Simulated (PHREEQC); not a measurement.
Part of a PHREEQC output (ion-association model, phreeqc.dat) (species under 1e-09 mol/kgw left out):

```
Initial solution 1.

-----------------------------Solution composition------------------------------

	Elements           Molality       Moles

	K                 1.710e-02   1.710e-02
	S(6)              8.550e-03   8.550e-03

----------------------------Description of solution----------------------------

                                       pH  =   7.071      Charge balance
                                       pe  =   4.000
    Specific Conductance (µS/cm,  25°C)  = 2162
                        Density (g/cm³)  =   0.99824
                               Volume (L)  =   1.00325
                        Activity of water  =   1.000
                 Ionic strength (mol/kgw)  =   2.462e-02
                       Mass of water (kg)  =   1.000e+00
                 Total alkalinity (eq/kg)  =   3.786e-18
                       Temperature (°C)  =  25.00
                  Electrical balance (eq)  =  -6.939e-18
 Percent error, 100*(Cat-|An|)/(Cat+|An|)  =  -0.00
                               Iterations  =   4
                                  Total H  = 1.110124e+02
                                  Total O  = 5.554042e+01

----------------------------Distribution of species----------------------------

                                               Log       Log       Log    mole V
   Species          Molality    Activity  Molality  Activity     Gamma  cm³/mol

   OH-             1.392e-07   1.191e-07    -6.856    -6.924    -0.068     -3.96
   H+              9.636e-08   8.496e-08    -7.016    -7.071    -0.055      0.00
   H2O             5.551e+01   9.996e-01     1.744    -0.000     0.000     18.07
K             1.710e-02
   K+              1.659e-02   1.420e-02    -1.780    -1.848    -0.067      9.12
   KSO4-           5.142e-04   4.452e-04    -3.289    -3.351    -0.063     34.22
S(6)          8.550e-03
   SO4-2           8.036e-03   4.462e-03    -2.095    -2.350    -0.256     14.99
   KSO4-           5.142e-04   4.452e-04    -3.289    -3.351    -0.063     34.22
   HSO4-           4.285e-08   3.686e-08    -7.368    -7.433    -0.065     40.39

------------------------------Saturation indices-------------------------------

  Phase               SI** log IAP   log K(298 K,   1 atm)

  H2(g)           -22.19    -25.29   -3.10  H2
  H2O(g)           -1.50     -0.00    1.50  H2O
  O2(g)           -38.90    -41.80   -2.89  O2

**For a gas, SI = log10(fugacity). Fugacity = pressure * phi / 1 atm.
  For ideal gases, phi = 1.
```

### Question
What share of the K does its main species hold, and what mean charge does dissolved K carry?

### Answer
K+ holds 97 % of the K; over all its species the charge per K is 0.94.

No solid was allowed to form. Species that the database lacks are ignored. Rows of some solids may be left out of the saturation table. The pe isn't typed and stays at its default of 4, so the indices of metals, sulfur and redox gases mean little.
